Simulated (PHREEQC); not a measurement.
PHREEQC input (ion-association model, wateq4f.dat):

```
SOLUTION 1
  temp 25
  units mmol/kgw
  pH 7 charge
  S(6) 0.12
  Zn 0.12
  Na 0.03
END
```

Output:

```
Initial solution 1.

-----------------------------Solution composition------------------------------

	Elements           Molality       Moles

	Na                3.000e-05   3.000e-05
	S(6)              1.200e-04   1.200e-04
	Zn                1.200e-04   1.200e-04

----------------------------Description of solution----------------------------

                                       pH  =   7.970      Charge balance
                                       pe  =   4.000
                        Activity of water  =   1.000
                 Ionic strength (mol/kgw)  =   4.527e-04
                       Mass of water (kg)  =   1.000e+00
                 Total alkalinity (eq/kg)  =   3.000e-05
                       Temperature (°C)  =  25.00
                  Electrical balance (eq)  =   1.315e-13
 Percent error, 100*(Cat-|An|)/(Cat+|An|)  =   0.00
                               Iterations  =  12
                                  Total H  = 1.110125e+02
                                  Total O  = 5.550673e+01

----------------------------Distribution of species----------------------------

                                               Log       Log       Log    mole V
   Species          Molality    Activity  Molality  Activity     Gamma  cm³/mol

   OH-             9.579e-07   9.348e-07    -6.019    -6.029    -0.011     (0)
   H+              1.096e-08   1.071e-08    -7.960    -7.970    -0.010      0.00
   H2O             5.551e+01   1.000e+00     1.744    -0.000     0.000     18.07
H(0)          1.624e-27
   H2              8.118e-28   8.119e-28   -27.091   -27.091     0.000     (0)
Na            3.000e-05
   Na+             2.998e-05   2.927e-05    -4.523    -4.534    -0.011     (0)
   NaSO4-          1.606e-08   1.568e-08    -7.794    -7.805    -0.010     (0)
O(0)          1.265e-38
   O2              6.324e-39   6.325e-39   -38.199   -38.199     0.000     (0)
S(6)          1.200e-04
   SO4-2           1.177e-04   1.069e-04    -3.929    -3.971    -0.042     (0)
   ZnSO4           2.243e-06   2.243e-06    -5.649    -5.649     0.000     (0)
   NaSO4-          1.606e-08   1.568e-08    -7.794    -7.805    -0.010     (0)
   Zn(SO4)2-2      2.148e-09   1.949e-09    -8.668    -8.710    -0.042     (0)
   HSO4-           1.140e-10   1.113e-10    -9.943    -9.954    -0.011     (0)
Zn            1.200e-04
   Zn+2            9.853e-05   8.952e-05    -4.006    -4.048    -0.042     (0)
   Zn(OH)2         9.826e-06   9.827e-06    -5.008    -5.008     0.000     (0)
   ZnOH+           9.392e-06   9.166e-06    -5.027    -5.038    -0.011     (0)
   ZnSO4           2.243e-06   2.243e-06    -5.649    -5.649     0.000     (0)
   Zn(OH)3-        2.973e-09   2.902e-09    -8.527    -8.537    -0.011     (0)
   Zn(SO4)2-2      2.148e-09   1.949e-09    -8.668    -8.710    -0.042     (0)
   Zn(OH)4-2       4.733e-14   4.295e-14   -13.325   -13.367    -0.042     (0)

------------------------------Saturation indices-------------------------------

  Phase               SI** log IAP   log K(298 K,   1 atm)

  Bianchite        -6.25     -8.02   -1.76  ZnSO4:6H2O
  Goslarite        -6.06     -8.02   -1.96  ZnSO4:7H2O
  H2(g)           -23.94    -27.09   -3.15  H2
  H2O(g)           -1.51     -0.00    1.51  H2O
  Mirabilite      -11.92    -13.04   -1.11  Na2SO4:10H2O
  O2(g)           -35.31    -38.20   -2.89  O2
  Thenardite      -12.86    -13.04   -0.18  Na2SO4
  Zincite(c)        0.75     11.89   11.14  ZnO
  Zincosite       -11.03     -8.02    3.01  ZnSO4
  Zn(OH)2-a        -0.56     11.89   12.45  Zn(OH)2
  Zn(OH)2-b         0.14     11.89   11.75  Zn(OH)2
  Zn(OH)2-c        -0.31     11.89   12.20  Zn(OH)2
  Zn(OH)2-e         0.39     11.89   11.50  Zn(OH)2
  Zn(OH)2-g         0.18     11.89   11.71  Zn(OH)2
  Zn2(OH)2SO4      -3.63      3.87    7.50  Zn2(OH)2SO4
  Zn3O(SO4)2      -23.17     -4.15   19.02  ZnO:2ZnSO4
  Zn4(OH)6SO4      -0.74     27.66   28.40  Zn4(OH)6SO4
  ZnMetal         -37.81    -12.05   25.76  Zn
  ZnO(a)            0.58     11.89   11.31  ZnO
  ZnSO4:H2O        -7.45     -8.02   -0.57  ZnSO4:H2O

**For a gas, SI = log10(fugacity). Fugacity = pressure * phi / 1 atm.
  For ideal gases, phi = 1.
```

This is a speciation only: nothing precipitates in the calculation. Examples of supersaturated solids here: Zn(OH)2-e, Zincite(c) (slow to form). Others may be too. Complexes and solids missing from the database can't appear. Rows of some solids may be left out of the saturation table. The pe isn't typed and stays at its default of 4, so the indices of metals, sulfur and redox gases mean little.
